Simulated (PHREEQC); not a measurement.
PHREEQC input (ion-association model, phreeqc.dat):

```
SOLUTION 1
  temp 25
  units mmol/kgw
  pH 7 charge
  S(6) 0.069
  Ca 0.069
  F 0.11
  Na 0.11
  Cl 3.9
  K 3.9
END
```

Output:

```
Initial solution 1.

-----------------------------Solution composition------------------------------

	Elements           Molality       Moles

	Ca                6.900e-05   6.900e-05
	Cl                3.900e-03   3.900e-03
	F                 1.100e-04   1.100e-04
	K                 3.900e-03   3.900e-03
	Na                1.100e-04   1.100e-04
	S(6)              6.900e-05   6.900e-05

----------------------------Description of solution----------------------------

                                       pH  =   7.026      Charge balance
                                       pe  =   4.000
    Specific Conductance (µS/cm,  25°C)  = 584
                        Density (g/cm³)  =   0.99724
                               Volume (L)  =   1.00307
                        Activity of water  =   1.000
                 Ionic strength (mol/kgw)  =   4.281e-03
                       Mass of water (kg)  =   1.000e+00
                 Total alkalinity (eq/kg)  =  -2.963e-20
                       Temperature (°C)  =  25.00
                  Electrical balance (eq)  =  -4.855e-17
 Percent error, 100*(Cat-|An|)/(Cat+|An|)  =  -0.00
                               Iterations  =   4
                                  Total H  = 1.110124e+02
                                  Total O  = 5.550649e+01

----------------------------Distribution of species----------------------------

                                               Log       Log       Log    mole V
   Species          Molality    Activity  Molality  Activity     Gamma  cm³/mol

   OH-             1.154e-07   1.074e-07    -6.938    -6.969    -0.031     -4.07
   H+              1.005e-07   9.423e-08    -6.998    -7.026    -0.028      0.00
   H2O             5.551e+01   9.999e-01     1.744    -0.000     0.000     18.07
Ca            6.900e-05
   Ca+2            6.853e-05   5.201e-05    -4.164    -4.284    -0.120    -18.03
   CaSO4           4.696e-07   4.701e-07    -6.328    -6.328     0.000      7.50
   CaOH+           9.828e-11   9.158e-11   -10.008   -10.038    -0.031     (0)
   CaHSO4+         3.124e-13   2.911e-13   -12.505   -12.536    -0.031     (0)
Cl            3.900e-03
   Cl-             3.900e-03   3.632e-03    -2.409    -2.440    -0.031     18.11
F             1.100e-04
   F-              1.100e-04   1.024e-04    -3.959    -3.990    -0.031     -1.28
   HF              1.446e-08   1.447e-08    -7.840    -7.840     0.000     12.50
   NaF             6.036e-09   6.042e-09    -8.219    -8.219     0.000      7.26
   HF2-            6.101e-12   5.685e-12   -11.215   -11.245    -0.031     22.09
H(0)          1.256e-25
   H2              6.280e-26   6.286e-26   -25.202   -25.202     0.000     28.61
K             3.900e-03
   K+              3.899e-03   3.630e-03    -2.409    -2.440    -0.031      9.04
   KSO4-           1.389e-06   1.296e-06    -5.857    -5.887    -0.030     34.14
Na            1.100e-04
   Na+             1.100e-04   1.025e-04    -3.959    -3.989    -0.030     -1.43
   NaSO4-          2.799e-08   2.612e-08    -7.553    -7.583    -0.030     14.02
   NaF             6.036e-09   6.042e-09    -8.219    -8.219     0.000      7.26
   NaOH            1.100e-21   1.101e-21   -20.958   -20.958     0.000     (0)
O(0)          0.000e+00
   O2              0.000e+00   0.000e+00   -41.977   -41.977     0.000     30.40
S(6)          6.900e-05
   SO4-2           6.711e-05   5.083e-05    -4.173    -4.294    -0.121     14.64
   KSO4-           1.389e-06   1.296e-06    -5.857    -5.887    -0.030     34.14
   CaSO4           4.696e-07   4.701e-07    -6.328    -6.328     0.000      7.50
   NaSO4-          2.799e-08   2.612e-08    -7.553    -7.583    -0.030     14.02
   HSO4-           4.997e-10   4.656e-10    -9.301    -9.332    -0.031     40.31
   CaHSO4+         3.124e-13   2.911e-13   -12.505   -12.536    -0.031     (0)

------------------------------Saturation indices-------------------------------

  Phase               SI** log IAP   log K(298 K,   1 atm)

  Fluorite         -1.66    -12.26  -10.60  CaF2
  Gypsum           -4.00     -8.58   -4.58  CaSO4:2H2O
  H2(g)           -22.10    -25.20   -3.10  H2
  H2O(g)           -1.50     -0.00    1.50  H2O
  Halite           -8.00     -6.43    1.57  NaCl
  O2(g)           -39.08    -41.98   -2.89  O2
  Sylvite          -5.78     -4.88    0.90  KCl

**For a gas, SI = log10(fugacity). Fugacity = pressure * phi / 1 atm.
  For ideal gases, phi = 1.
```

No solid was allowed to form. Rows of some solids may be left out of the saturation table. The pe isn't typed and stays at its default of 4, so the indices of metals, sulfur and redox gases mean little.
